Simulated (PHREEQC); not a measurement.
Make-up at 25 °C: 0.13 mol/kgw ZnSO4, 0.062 mol/kgw H3BO3, 0.00039 mol/kgw FeSO4 and 0.0042 mol/kgw LiF. Closed to the air; pH follows from the charge balance.

Computed with PHREEQC (ion-association model, wateq4f.dat).

Task: Give the saturation index SI = log(IAP/K) of Zn(OH)2-a (Zn(OH)2), Zincite(c) (ZnO), Zn4(OH)6SO4 (Zn4(OH)6SO4), Zn(OH)2-e (Zn(OH)2), ZnF2 (ZnF2), Goslarite (ZnSO4:7H2O), before anything precipitates. Which could form?

Result: Zn(OH)2-a -2.67; Zincite(c) -1.36; Zn4(OH)6SO4 -2.72; Zn(OH)2-e -1.72; ZnF2 -5.51; Goslarite -1.70. All of them are undersaturated. (pH 5.75.)

Real BF4- forms and hydrolyses slowly; the run takes it at equilibrium. Fluoro complexes past AlF4- and FeF3 are missing from the database.

A positive SI says that a solid can form, not how fast.
